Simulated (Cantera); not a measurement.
**Reactions in the system H-Hg-O**

Cantera with NASA thermochemical tables; ideal gases at 1 bar, condensed phases pure. Values are per mole of reaction as written; species without (g) are pure solids or liquids, kept so even where they would boil at 1 bar.

2 OH(g) + 2 Hg(g) ⇌ H2(g) + 2 HgO

| T (K) | ΔH° (kJ) | ΔS° (J/K) | ΔG° (kJ) | log10 K |
|---|---|---|---|---|
| 448 | -379.6 | -437.1 | -183.8 | 21.43 |
| 498 | -378.1 | -433.9 | -162.0 | 16.99 |
| 548 | -376.5 | -430.8 | -140.4 | 13.38 |
| 598 | -374.7 | -427.6 | -118.9 | 10.39 |
| 648 | -372.8 | -424.6 | -97.6 | 7.87 |
| 698 | -370.8 | -421.6 | -76.5 | 5.72 |
| 748 | -368.7 | -418.8 | -55.5 | 3.87 |
| 798 | -366.6 | -416.0 | -34.6 | 2.26 |
| 848 | -364.4 | -413.4 | -13.9 | 0.85 |
| 898 | -362.2 | -410.8 | 6.7 | -0.39 |
| 948 | -359.9 | -408.4 | 27.2 | -1.50 |
